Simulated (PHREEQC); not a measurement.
0.023 g of hydrous ferric oxide (600 m²/g; 0.2 weak and 0.005 strong sites per Fe, Dzombak-Morel constants, diffuse double layer) in 1 kg of water with 0.05 mol/kgw of an inert sodium salt and 5.4e-06 mol NaAsO2, at 25 °C; the pH is set by adding NaOH or the inert anion's acid. No oxygen is let in. CO2 from the air is kept out. Nothing may precipitate in this run.

Base run: PHREEQC, ion-association model, wateq4f.dat. Each further column changes one thing. The table gives As sorbed (%).

```csv
pH,base,background salt from 0.05 to 0.005 mol/kgw,oxide from 0.023 to 0.11 g/kgw
3,30.6,67.4,(withheld)
4.5,80.1,87.6,95.6
5.5,87.8,(withheld),97.4
7,90.1,(withheld),97.9
8.5,88.0,88.2,97.4
9.5,71.0,73.3,(withheld)
11,7.6,10.5,28.1
```

**Question.** Complete the blanks.

**Answer.** 
- 3, oxide from 0.023 to 0.11 g/kgw: 68.9
- 5.5, background salt from 0.05 to 0.005 mol/kgw: 89.7
- 7, background salt from 0.05 to 0.005 mol/kgw: 90.2
- 9.5, oxide from 0.023 to 0.11 g/kgw: 92.6

The oxide is taken as insoluble; below pH 4 it would dissolve.
